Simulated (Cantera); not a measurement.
# Al2O3 + MgCl2 + O2 (silicates and aluminates)

Charge: 1 mol Al2O3, 2.3 mol MgCl2, a varied amount of O2, at 1427 °C and 13.0 mbar.

These are equilibrium values from Cantera (NASA tables, ideal gas, pure condensed phases), not measurements of a reactor. Candidate condensed phases: Al, AlCl3, Al2O3, Mg, MgAl2O4, MgCl2, MgO; 22 gas species. Mutual solubility and eutectic melting of coexisting phases are not modelled. Condensed phases not in the tables: alloys, solid solutions and most ternary compounds. The numbers say what is thermodynamically allowed, not how fast it happens.

At 0.38 mol O2 the condensed part is Al2O3(s) + MgAl2O4(s). From 0.55 mol O2 to 7.1 mol O2 the condensed part is MgAl2O4(s). The main Al-bearing gas is AlCl3 throughout.

```tsv
n(O2) (mol)	log p O2	log p MgCl2	log p Cl	log p Cl2	log p AlCl3	log p ClO	log p O	n Al2O3(s)	n MgAl2O4(s)
0.38	-4.31	-2.16	-2.28	-3.13	-3.86	-6.15	-6.51	0.201	0.784
0.55	-3.58	-2.26	-2.21	-2.99	-4.26	-5.71	-6.14	0	0.994
0.79	-2.95	-2.30	-2.23	-3.03	-4.96	-5.41	-5.82	0	0.999
1.1	-2.67	-2.34	-2.26	-3.09	-5.34	-5.31	-5.69	0	0.999
1.6	-2.47	-2.39	-2.31	-3.19	-5.70	-5.25	-5.58	0	1.000
2.4	-2.31	-2.47	-2.38	-3.32	-6.08	-5.24	-5.50	0	1.000
3.4	-2.20	-2.55	-2.44	-3.45	-6.42	-5.25	-5.45	0	1.000
4.9	-2.12	-2.65	-2.53	-3.62	-6.80	-5.30	-5.41	0	1.000
7.1	-2.06	-2.76	-2.63	-3.82	-7.20	-5.37	-5.38	0	1.000
```
log p: log10 of the partial pressure in bar; n: condensed amount in mol.
